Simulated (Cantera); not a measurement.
## Equilibrium for nitride etching: TiN + O2 + N2

Charge: 1 mol TiN, 0.26 mol O2, 3 mol N2, equilibrated at 12.0 Pa.

Cantera equilibrium calculation (NASA polynomials, part measured and part estimated; ideal gas, pure solids and liquids). Candidate condensed phases: Ti, TiN, TiO, TiO2, Ti2O3, Ti3O5, Ti4O7; 12 gas species. Mutual solubility and eutectic melting of coexisting phases are not modelled. TiN, TiO: taken at fixed stoichiometry. Condensed phases not in the tables: solid solutions among these carbides, nitrides and lower oxides. The numbers say what is thermodynamically allowed, not how fast it happens.

From 1377 °C to 1602 °C the condensed part is TiN(s) + Ti2O3(s). At 1627 °C the condensed part is TiN(s) + TiO(s). The main Ti-bearing gas is TiO throughout.

```tsv
T (°C)	x N2	x TiO	x Ti	x TiO2	x O	x NO	x N	n TiN(s)	n Ti2O3(s)	n TiO(s)
1377	1.000	2.24e-6	4.04e-8	8.69e-8	3.32e-10	8.22e-10	1.82e-10	0.653	0.173	0
1402	1.000	4.52e-6	9.57e-8	1.59e-7	5.88e-10	1.22e-9	3.06e-10	0.653	0.173	0
1427	1.000	8.92e-6	2.21e-7	2.86e-7	1.03e-9	1.79e-9	5.08e-10	0.653	0.173	0
1452	1.000	1.72e-5	4.98e-7	5.06e-7	1.76e-9	2.60e-9	8.30e-10	0.653	0.173	0
1477	1.000	3.27e-5	1.10e-6	8.78e-7	2.98e-9	3.74e-9	1.34e-9	0.653	0.173	0
1502	1.000	6.07e-5	2.36e-6	1.50e-6	4.96e-9	5.32e-9	2.13e-9	0.653	0.173	0
1527	1.000	0.000111	4.97e-6	2.52e-6	8.14e-9	7.49e-9	3.34e-9	0.653	0.173	0
1552	1.000	0.000199	1.02e-5	4.18e-6	1.32e-8	1.04e-8	5.18e-9	0.653	0.173	0
1577	1.000	0.000352	2.07e-5	6.84e-6	2.11e-8	1.44e-8	7.94e-9	0.653	0.173	0
1602	0.999	0.000613	4.11e-5	1.10e-5	3.32e-8	1.97e-8	1.20e-8	0.653	0.173	0
1627	0.999	0.00102	8.00e-5	1.65e-5	5.04e-8	2.60e-8	1.80e-8	0.480	0	0.517
```
x: gas mole fraction; n: condensed amount in mol.
